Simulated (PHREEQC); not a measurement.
A solution holds 0.016 mol/kgw KCl, 0.025 mol/kgw KHSO4, 0.00075 mol/kgw Fe2(SO4)3 and 0.00011 mol/kgw NaOH, at 11 °C. Closed to the air; pH follows from the charge balance.

The numbers come from PHREEQC with the ion-association model, wateq4f.dat.

Question: Give the saturation index SI = log(IAP/K) of Goethite (FeOOH), Hematite (Fe2O3), Jarosite-K (KFe3(SO4)2(OH)6), before anything precipitates. Which could form?

Answer: Goethite +1.30; Hematite +4.54; Jarosite-K -0.89. Supersaturated: Goethite, Hematite. (pH 1.86.)

At this temperature some constants are extrapolated from 25 °C, and those without enthalpy data are left unchanged.
